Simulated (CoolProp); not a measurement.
The fluid at 293.15 K and 0.00537 MPa expands adiabatically to 0.00067 MPa with isentropic efficiency 0.9. The same conditions are run with several fluids, on thermodynamics alone (safety and materials aside).

Model: reference Helmholtz-energy equation of state of each fluid (tetrahydrofuran: Fiedler 2023; sulfur hexafluoride: Guder 2009; R1234ze(E): Thol 2016; C2F6 (R116): Lemmon 2006), in CoolProp.

Question: Rank tetrahydrofuran, sulfur hexafluoride, R1234ze(E), C2F6 (R116) by work (kJ/kg), highest first.

Answer: tetrahydrofuran (56.1), R1234ze(E) (36.6), C2F6 (R116) (30.4), sulfur hexafluoride (28.5)

```
fluid                final temperature (K)                       final phase  final density (kg/m³)
-------------------  ---------------------  --------------------------------  ---------------------
tetrahydrofuran                      237.7  two-phase, vapour fraction 0.990                 0.0247
sulfur hexafluoride                  246.8                               gas                 0.0477
R1234ze(E)                           249.0                               gas                 0.0369
C2F6 (R116)                          251.4                               gas                 0.0442
```
